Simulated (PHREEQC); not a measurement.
Solution (25 °C): 0.007 mol H3AsO3, 0.0084 mol HCl and 0.00081 mol ZnSO4 per kg of water. Closed to the air; pH follows from the charge balance.

Computed with PHREEQC (ion-association model, wateq4f.dat).

This is a speciation only: nothing precipitates in the calculation.

Task: Estimate the pH.

Result: pH 2.13.

Task: In which forms is S present?

Result: SO4-2 62 %, HSO4- 33 %, ZnSO4 4.8 % of the S.
